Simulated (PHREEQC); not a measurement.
Part of a PHREEQC output (ion-association model, wateq4f.dat) (species under 1e-09 mol/kgw left out):

```
Initial solution 1.

-----------------------------Solution composition------------------------------

	Elements           Molality       Moles

	F                 1.698e-01   1.698e-01
	N(-3)             7.100e-02   7.100e-02
	Si                1.400e-04   1.400e-04

----------------------------Description of solution----------------------------

                                       pH  =   3.030      Charge balance
                                       pe  =   4.000
                        Activity of water  =   0.996
                 Ionic strength (mol/kgw)  =   7.225e-02
                       Mass of water (kg)  =   1.000e+00
                 Total alkalinity (eq/kg)  =  -9.884e-02
                       Temperature (°C)  =  25.00
                  Electrical balance (eq)  =  -9.792e-15
 Percent error, 100*(Cat-|An|)/(Cat+|An|)  =  -0.00
                               Iterations  =  26
                                  Total H  = 1.113947e+02
                                  Total O  = 5.550622e+01

----------------------------Distribution of species----------------------------

                                               Log       Log       Log    mole V
   Species          Molality    Activity  Molality  Activity     Gamma  cm³/mol

   H+              1.112e-03   9.327e-04    -2.954    -3.030    -0.076      0.00
   H2O             5.551e+01   9.963e-01     1.744    -0.002     0.000     18.07
F             1.698e-01
   HF              6.244e-02   6.349e-02    -1.205    -1.197     0.007     (0)
   F-              5.776e-02   4.539e-02    -1.238    -1.343    -0.105     (0)
   HF2-            1.407e-02   1.106e-02    -1.852    -1.956    -0.105     (0)
   H2F2            1.033e-02   1.050e-02    -1.986    -1.979     0.007     (0)
   SiF6-2          1.400e-04   5.831e-05    -3.854    -4.234    -0.380     (0)
N(-3)         7.100e-02
   NH4+            7.100e-02   5.679e-02    -1.149    -1.246    -0.097     (0)
   NH3             3.470e-08   3.470e-08    -7.460    -7.460     0.000     (0)
Si            1.400e-04
   SiF6-2          1.400e-04   5.831e-05    -3.854    -4.234    -0.380     (0)

------------------------------Saturation indices-------------------------------

  Phase               SI** log IAP   log K(298 K,   1 atm)

  Chalcedony      -10.69    -14.24   -3.55  SiO2
  Cristobalite    -10.65    -14.24   -3.59  SiO2
  H2(g)           -14.06    -17.21   -3.15  H2
  H2O(g)           -1.51     -0.00    1.51  H2O
  NH3(g)           -9.23     -7.46    1.77  NH3
  O2(g)           -55.07    -57.96   -2.89  O2
  Quartz          -10.26    -14.24   -3.98  SiO2
  Silicagel       -11.22    -14.24   -3.02  SiO2
  SiO2(a)         -11.53    -14.24   -2.71  SiO2

**For a gas, SI = log10(fugacity). Fugacity = pressure * phi / 1 atm.
  For ideal gases, phi = 1.
```

Question: What share of the F does its main species hold, and what mean charge does dissolved F carry?

Answer: HF holds 37 % of the F; over all its species the charge per F is -0.42.

No solid was allowed to form. Complexes and solids missing from the database can't appear. wateq4f.dat counts part of the HF as a dimer, H2F2, which phreeqc.dat doesn't know; its constant is uncertain. SiF6-2 is the database's only silicon fluoride. Rows of some solids may be left out of the saturation table. The pe isn't typed and stays at its default of 4, so the indices of metals, sulfur and redox gases mean little.
